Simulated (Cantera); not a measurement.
A closed system holds: 1 mol acetone, 0.2 mol NH3, 4.5 mol N2, held at 1848.15 K and 0.133 bar.

Equilibrium computed with Cantera from the NASA thermochemical tables; the gas is ideal and each condensed phase is pure. Candidate condensed phases: C, C6H6, C7H8, C8H18, H2O; 136 gas species. The feed counts by its element totals alone. Equilibrium is a limit: real reactors are often held back by kinetics, nucleation or transport.

Base state: N2 0.515, H2 0.368, CO 0.112, HCN 0.00336, H 0.000882, HNC 0.000142, C2H2 (acetylene) 9.50e-5, CH4 1.19e-5 (mole fractions); condensed: C(graphite).

### Question
What changes in the equilibrium state with this change: pressure from 0.133 bar to 0.0100 bar?

### Answer
```tsv
species	before	after
N2	0.515	0.514
H2	0.368	0.367
CO	0.112	0.112
H	0.000882	0.00321
CH4	1.19e-5	8.86e-7
C2H2 (acetylene)	9.50e-5	9.45e-5
HCN	0.00336	0.00335
HNC	0.000142	0.000141
C(graphite), mol	1.97	1.97
```
